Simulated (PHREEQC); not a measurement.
PHREEQC input (ion-association model, phreeqc.dat):

```
SOLUTION 1
  temp 76
  units mol/kgw
  pH 7 charge
  S(6) 0.02
  Cu(2) 0.02
  Cl 0.00083
END
```

Output (species under 1e-12 mol/kgw left out):

```
Initial solution 1.

-----------------------------Solution composition------------------------------

	Elements           Molality       Moles

	Cl                8.300e-04   8.300e-04
	Cu(2)             2.000e-02   2.000e-02
	S(6)              2.000e-02   2.000e-02

----------------------------Description of solution----------------------------

                                       pH  =   3.612      Charge balance
                                       pe  =   4.000
    Specific Conductance (µS/cm,  76°C)  = 6106
                        Density (g/cm³)  =   0.97736
                               Volume (L)  =   1.02647
                        Activity of water  =   0.999
                 Ionic strength (mol/kgw)  =   4.896e-02
                       Mass of water (kg)  =   1.000e+00
                 Total alkalinity (eq/kg)  =  -8.300e-04
                       Temperature (°C)  =  76.00
                  Electrical balance (eq)  =  -2.426e-12
 Percent error, 100*(Cat-|An|)/(Cat+|An|)  =  -0.00
                               Iterations  =   8
                                  Total H  = 1.110133e+02
                                  Total O  = 5.558623e+01

----------------------------Distribution of species----------------------------

                                               Log       Log       Log    mole V
   Species          Molality    Activity  Molality  Activity     Gamma  cm³/mol

   H+              2.904e-04   2.444e-04    -3.537    -3.612    -0.075      0.00
   OH-             1.105e-09   8.792e-10    -8.957    -9.056    -0.099     -4.13
   H2O             5.551e+01   9.994e-01     1.744    -0.000     0.000     18.49
Cl            8.300e-04
   Cl-             7.377e-04   5.891e-04    -3.132    -3.230    -0.098     17.81
   CuCl+           9.227e-05   7.390e-05    -4.035    -4.131    -0.096     -6.65
   CuCl2           3.702e-08   3.744e-08    -7.432    -7.427     0.005     65.16
Cu(2)         2.000e-02
   Cu+2            1.225e-02   5.525e-03    -1.912    -2.258    -0.346    -27.36
   CuSO4           7.648e-03   7.734e-03    -2.116    -2.112     0.005     16.76
   CuCl+           9.227e-05   7.390e-05    -4.035    -4.131    -0.096     -6.65
   Cu2(OH)2+2      4.015e-06   1.686e-06    -5.396    -5.773    -0.377     (0)
   CuOH+           2.821e-07   2.259e-07    -6.550    -6.646    -0.096     (0)
   CuCl2           3.702e-08   3.744e-08    -7.432    -7.427     0.005     65.16
   Cu(OH)2         1.909e-09   1.930e-09    -8.719    -8.714     0.005     (0)
S(6)          2.000e-02
   SO4-2           1.180e-02   5.075e-03    -1.928    -2.295    -0.367     16.43
   CuSO4           7.648e-03   7.734e-03    -2.116    -2.112     0.005     16.76
   HSO4-           5.479e-04   4.411e-04    -3.261    -3.355    -0.094     41.61

------------------------------Saturation indices-------------------------------

  Phase               SI** log IAP   log K(349 K,   1 atm)

  H2(g)           -15.43    -18.56   -3.13  H2
  H2O(g)           -0.41     -0.00    0.40  H2O
  O2(g)           -38.10    -41.20   -3.10  O2

**For a gas, SI = log10(fugacity). Fugacity = pressure * phi / 1 atm.
  For ideal gases, phi = 1.
```

Precipitation was switched off in this run. Species that the database lacks are ignored. Away from 25 °C the constants follow the database's enthalpies or fits; those with neither stay at their 25 °C values. Rows of some solids may be left out of the saturation table. The pe isn't typed and stays at its default of 4, so the indices of metals, sulfur and redox gases mean little. Solids whose constants lack an enthalpy keep their 25 °C log K in the table.
